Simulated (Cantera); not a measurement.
An adiabatic, constant-pressure homogeneous reactor starts with C2H4 : O2 : N2 = 1 : 7.69 : 28.9 (molar parts), at 1248 K and 101000 Pa. Integrator tolerance rtol = 1e-08.

Model: GRI-Mech 3.0 (53 species, 325 reactions), integrated in Cantera. GRI-Mech 3.0 was tuned for natural gas; its chemistry of ethylene as a main component is partial and can be far from experiment.

```csv
quantity,before,after
time of steepest temperature rise,0.207 ms,31.2 µs
temperature at 2.00 s,2147 K,2409 K
equilibrium temperature,2147 K,2409 K
x(C2H4) at 2.00 s,<1e-12 (gas-phase equilibrium <1e-12),<1e-12 (gas-phase equilibrium <1e-12)
x(O2) at 2.00 s,0.120 (gas-phase equilibrium 0.120),0.116 (gas-phase equilibrium 0.116)
x(NO2) at 2.00 s,8.63e-6 (gas-phase equilibrium 8.68e-6),1.04e-5 (gas-phase equilibrium 1.04e-5)
x(CH4) at 2.00 s,<1e-12 (gas-phase equilibrium <1e-12),<1e-12 (gas-phase equilibrium <1e-12)
x(CO) at 2.00 s,0.000628 (gas-phase equilibrium 0.000627),0.00326 (gas-phase equilibrium 0.00326)
x(OH) at 2.00 s,0.00250 (gas-phase equilibrium 0.00250),0.00649 (gas-phase equilibrium 0.00649)
x(CO2) at 2.00 s,0.0525 (gas-phase equilibrium 0.0525),0.0497 (gas-phase equilibrium 0.0497)
```

**Question.** What was changed between the two runs?
A) pressure from 101000 Pa to 1000000 Pa
B) initial temperature 1248 to 1048 K
C) initial temperature 1248 to 1600 K
D) constant volume in place of constant pressure

**Answer.** C, initial temperature 1248 to 1600 K
